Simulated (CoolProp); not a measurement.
R1123 at 298.15 K and 4.14 MPa is throttled through a valve to 1.88 MPa with no heat exchange. Each further row changes one setting.

Values from CoolProp's reference Helmholtz-energy equation of state, Akasaka 2020.

```csv
case,temperature change (K),final phase,final density (kg/m³)
as stated,-4.8,"two-phase, vapour fraction 0.044",695
outlet pressure 0.564 MPa,-45.6,"two-phase, vapour fraction 0.349",69.0
outlet pressure 2.44 MPa,-0.7,liquid,1010
```
